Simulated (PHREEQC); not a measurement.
Part of a PHREEQC output (ion-association model, phreeqc.dat) (species under 1e-09 mol/kgw left out):

```
Initial solution 1.

-----------------------------Solution composition------------------------------

	Elements           Molality       Moles

	B                 1.500e-02   1.500e-02
	C(4)              1.271e-05   1.271e-05  Equilibrium with CO2(g)
	Cl                3.700e-02   3.700e-02
	F                 5.199e-01   5.199e-01
	N(-3)             1.520e-01   1.520e-01
	Si                7.600e-02   7.600e-02

----------------------------Description of solution----------------------------

                                       pH  =   1.399      Charge balance
                                       pe  =   4.000
    Specific Conductance (µS/cm,  25°C)  = 24358
                        Density (g/cm³)  =   1.00633
                               Volume (L)  =   1.00997
                        Activity of water  =   0.994
                 Ionic strength (mol/kgw)  =   2.786e-01
                       Mass of water (kg)  =   1.000e+00
                 Total alkalinity (eq/kg)  =  -4.049e-01
                       Total CO2 (mol/kg)  =   1.271e-05
                       Temperature (°C)  =  25.00
                  Electrical balance (eq)  =  -2.813e-12
 Percent error, 100*(Cat-|An|)/(Cat+|An|)  =  -0.00
                               Iterations  =  16
                                  Total H  = 1.116851e+02
                                  Total O  = 5.551061e+01

----------------------------Distribution of species----------------------------

                                               Log       Log       Log    mole V
   Species          Molality    Activity  Molality  Activity     Gamma  cm³/mol

   H+              5.086e-02   3.993e-02    -1.294    -1.399    -0.105      0.00
   H2O             5.551e+01   9.942e-01     1.744    -0.003     0.000     18.07
B             1.500e-02
   BF4-            1.348e-02   9.912e-03    -1.870    -2.004    -0.134     (0)
   H3BO3           9.589e-04   1.022e-03    -3.018    -2.990     0.028     39.23
   BF3OH-          4.922e-04   3.619e-04    -3.308    -3.441    -0.134     (0)
   BF2(OH)2-       6.677e-05   4.909e-05    -4.175    -4.309    -0.134     (0)
   BF(OH)3-        9.269e-08   6.815e-08    -7.033    -7.167    -0.134     (0)
C(4)          1.271e-05
   CO2             1.270e-05   1.355e-05    -4.896    -4.868     0.028     34.43
Cl            3.700e-02
   Cl-             3.700e-02   2.557e-02    -1.432    -1.592    -0.160     18.53
F             5.199e-01
   SiF6-2          7.578e-02   2.008e-02    -1.120    -1.697    -0.577     44.44
   BF4-            1.348e-02   9.912e-03    -1.870    -2.004    -0.134     (0)
   HF              9.402e-03   1.002e-02    -2.027    -1.999     0.028     12.50
   BF3OH-          4.922e-04   3.619e-04    -3.308    -3.441    -0.134     (0)
   F-              2.462e-04   1.674e-04    -3.609    -3.776    -0.168     -0.85
   BF2(OH)2-       6.677e-05   4.909e-05    -4.175    -4.309    -0.134     (0)
   HF2-            8.759e-06   6.440e-06    -5.058    -5.191    -0.134     22.53
   BF(OH)3-        9.269e-08   6.815e-08    -7.033    -7.167    -0.134     (0)
N(-3)         1.520e-01
   NH4+            1.520e-01   9.864e-02    -0.818    -1.006    -0.188     18.29
   NH3             1.320e-09   1.408e-09    -8.879    -8.851     0.028     24.42
Si            7.600e-02
   SiF6-2          7.578e-02   2.008e-02    -1.120    -1.697    -0.577     44.44
   H4SiO4          2.173e-04   2.317e-04    -3.663    -3.635     0.028     52.08

------------------------------Saturation indices-------------------------------

  Phase               SI** log IAP   log K(298 K,   1 atm)

  Chalcedony       -0.08     -3.63   -3.55  SiO2
  CO2(g)           -3.40     -4.87   -1.47  CO2	 Pressure   0.0 atm, phi 1.000
  H2(g)           -10.85    -13.95   -3.10  H2
  H2O(g)           -1.51     -0.00    1.50  H2O
  NH3(g)          -10.65     -8.85    1.80  NH3
  O2(g)           -61.60    -64.49   -2.89  O2
  Quartz            0.35     -3.63   -3.98  SiO2
  SiO2(a)          -0.92     -3.63   -2.71  SiO2

**For a gas, SI = log10(fugacity). Fugacity = pressure * phi / 1 atm.
  For ideal gases, phi = 1.
```

**Question.** What share of the F does its main species hold, and what mean charge does dissolved F carry?

**Answer.** SiF6-2 holds 87 % of the F; over all its species the charge per F is -0.32.

Precipitation was switched off in this run. Examples of supersaturated solids here: Quartz (slow to form). Others may be too. SiF6-2 is the database's only silicon fluoride. Real BF4- forms and hydrolyses slowly; the run takes it at equilibrium. Rows of some solids may be left out of the saturation table. The pe isn't typed and stays at its default of 4, so the indices of metals, sulfur and redox gases mean little. The printed conductance leaves out ions that have no diffusion coefficient in the database.
